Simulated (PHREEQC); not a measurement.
Part of a PHREEQC output (ion-association model, phreeqc.dat) (species under 1e-09 mol/kgw left out):

```
Initial solution 1.

-----------------------------Solution composition------------------------------

	Elements           Molality       Moles

	Cu(2)             1.500e-03   1.500e-03
	N(5)              2.200e-01   2.200e-01
	S(6)              1.500e-03   1.500e-03

----------------------------Description of solution----------------------------

                                       pH  =   0.761      Charge balance
                                       pe  =   4.000
    Specific Conductance (µS/cm,  25°C)  = 72090
                        Density (g/cm³)  =   1.00449
                               Volume (L)  =   1.00957
                        Activity of water  =   0.992
                 Ionic strength (mol/kgw)  =   2.234e-01
                       Mass of water (kg)  =   1.000e+00
                 Total alkalinity (eq/kg)  =  -2.200e-01
                       Temperature (°C)  =  25.00
                  Electrical balance (eq)  =   6.381e-17
 Percent error, 100*(Cat-|An|)/(Cat+|An|)  =   0.00
                               Iterations  =   9
                                  Total H  = 1.112324e+02
                                  Total O  = 5.617222e+01

----------------------------Distribution of species----------------------------

                                               Log       Log       Log    mole V
   Species          Molality    Activity  Molality  Activity     Gamma  cm³/mol

   H+              2.187e-01   1.735e-01    -0.660    -0.761    -0.101      0.00
   H2O             5.551e+01   9.925e-01     1.744    -0.003     0.000     18.07
Cu(2)         1.500e-03
   Cu+2            1.495e-03   4.736e-04    -2.825    -3.325    -0.499    -25.72
   CuSO4           5.221e-06   5.497e-06    -5.282    -5.260     0.022     13.09
N(5)          2.200e-01
   NO3-            2.200e-01   1.506e-01    -0.658    -0.822    -0.164     29.93
S(6)          1.500e-03
   HSO4-           1.292e-03   9.590e-04    -2.889    -3.018    -0.130     40.67
   SO4-2           2.025e-04   5.685e-05    -3.693    -4.245    -0.552     16.18
   CuSO4           5.221e-06   5.497e-06    -5.282    -5.260     0.022     13.09

------------------------------Saturation indices-------------------------------

  Phase               SI** log IAP   log K(298 K,   1 atm)

  H2(g)            -9.57    -12.67   -3.10  H2
  H2O(g)           -1.51     -0.00    1.50  H2O
  O2(g)           -64.15    -67.04   -2.89  O2

**For a gas, SI = log10(fugacity). Fugacity = pressure * phi / 1 atm.
  For ideal gases, phi = 1.
```

Task: What share of the S does its main species hold, and what mean charge does dissolved S carry?

Result: HSO4- holds 86 % of the S; over all its species the charge per S is -1.13.

This is a speciation only: nothing precipitates in the calculation. Rows of some solids may be left out of the saturation table. The pe isn't typed and stays at its default of 4, so the indices of metals, sulfur and redox gases mean little.
